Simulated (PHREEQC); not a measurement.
Predominance of Cd at 25 °C: total Cd 2e-06 mol/kgw, in an inert sodium salt; pH is set by adding NaOH or an inert acid, and the ionic strength runs from 0.0010 to 0.53 mol/kgw over the map. No CO2 enters from the air. The second axis is log10 of total C(4) in mol/kgw; Cd is present as Cd, under 0.21 atm of O2. Only these solids could form: Cd(OH)2, Otavite.  Each point names the form that holds most of the Cd.

All values are PHREEQC results (ion-association model, wateq4f.dat), not measurements.

Question: Which form predominates at each of these points? (1) pH 13, log total C(4) -1.83; (2) pH 5, log total C(4) -6; (3) pH 9, log total C(4) -1.83; (4) pH 5, log total C(4) -1.42; (5) pH 9, log total C(4) -1; (6) pH 13, log total C(4) -2.67.

Answer: (1) Cd(OH)2 (solid); (2) Cd+2; (3) Otavite (solid); (4) Cd+2; (5) Otavite (solid); (6) Cd(OH)2 (solid).

Phases and species missing from the database can't appear, and slow reactions may keep a real system off this map.
